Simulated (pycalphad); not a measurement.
Phase fractions of Si-97.87V (wt.%)

CALPHAD calculation (pycalphad, COST 507 light-alloy database (1999)), 1 atm. These are 1990s assessments: newer ones move some temperatures and phases. Amounts are mole fractions of atoms. Kinetics are ignored, which matters at the lower temperatures.

```tsv
T (°C)	LIQUID	BCC_A2	SIV3
1977	1.000	-	-
1877	0.257	0.743	-
1777	-	1.000	-
1377	-	1.000	-
1277	-	0.969	0.031
1177	-	0.929	0.071
1077	-	0.899	0.101
977	-	0.877	0.123
877	-	0.861	0.139
777	-	0.850	0.150
677	-	0.844	0.156
577	-	0.842	0.158
477	-	0.843	0.157
377	-	0.845	0.155
277	-	0.847	0.153
```

Database names, with the compositions (at.%) that they take in these runs: SIV3: V 75-80 Si 20-25. BCC_A2 is bcc.
